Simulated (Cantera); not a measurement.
A closed system holds: 1 mol FeS, 1.2 mol SO3, a varied amount of H2O, held at 4.00 bar.

Cantera equilibrium calculation (NASA polynomials, part measured and part estimated; ideal gas, pure solids and liquids). Candidate condensed phases: Fe, FeO, Fe(OH)2, Fe(OH)3, FeS, FeSO4, FeS2, Fe2O3, Fe2(SO4)3, Fe3O4, H2O, H2SO4, S; 22 gas species. Metal and sulfide melt together well below either melting point, which pure phases cannot show. Mutual solubility and eutectic melting of coexisting phases are not modelled. The tables' stoichiometric FeO is somewhat more stable than real wüstite, so its field is too wide. FeO, FeS: taken at fixed stoichiometry. Kinetics and transport are ignored.

Stable condensed phases, one row left out:

```
T in K \ n(H2O) in mol
         0.15 0.22 0.32 0.46 0.67 0.98  1.4  2.1  3.1  4.4  6.5
   1625     A    A    A    A    A    A    A    A    A    A    B
   1525     A    A    A    A    A    A    A    A    A    A    B
   1425     C    C    C    C    C    C    C    C    C    C    C
   1325     C    C    C    C    C    C    C    C    C    C    C
   1225     C    C    C    C    C    C    C    C    C    C    C
   1125     C    C    C    C    C    C    C    C    C    C    C
    925     D    D    D    D    D    D    C    C    C    C    C
    825     D    D    D    D    D    D    D    D    D    D    D
```

A: FeO + FeS; B: FeO; C: FeS + Fe3O4; D: FeS2 + Fe3O4.

Problem. Give the row for 1025 K.

Solution. 0.15: FeS + Fe3O4; 0.22: FeS + Fe3O4; 0.32: FeS + Fe3O4; 0.46: FeS + Fe3O4; 0.67: FeS + Fe3O4; 0.98: FeS + Fe3O4; 1.4: FeS + Fe3O4; 2.1: FeS + Fe3O4; 3.1: FeS + Fe3O4; 4.4: FeS + Fe3O4; 6.5: FeS + Fe3O4.
